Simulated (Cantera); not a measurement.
Feed: 1 mol acetone, 40 mol H₂, 0.37 mol N₂, at 2302 °C and 1.33 mbar.

Equilibrium computed with Cantera from the NASA thermochemical tables; the gas is ideal and each condensed phase is pure. Candidate condensed phases: C, C₆H₆, C₇H₈, C₈H₁₈, H₂O; 136 gas species. The feed counts by its element totals alone. Kinetics and transport are ignored.

Base state: H 0.586, H₂ 0.382, CO 0.0159, C₂H₂ (acetylene) 0.00562, N₂ 0.00387, HCN 0.00327, C₃ 0.00116, C₂H 0.000722 (mole fractions); condensed: C(graphite).

Question: What changes in the equilibrium state with this change: pressure from 1.33 mbar to 0.390 bar?

Answer: 
```json
[
 {"species": "H₂", "before": "0.382", "after": "0.901"},
 {"species": "H", "before": "0.586", "after": "0.0526"},
 {"species": "CO", "before": "0.0159", "after": "0.0219"},
 {"species": "C₂H₂ (acetylene)", "before": "0.00562", "after": "0.0132"},
 {"species": "CH₄", "before": "2.60e-8", "after": "4.22e-5"},
 {"species": "C₂", "before": "0.000108", "after": "3.69e-7"},
 {"species": "C(graphite), mol", "before": "0.685", "after": "0.475"}
]
```
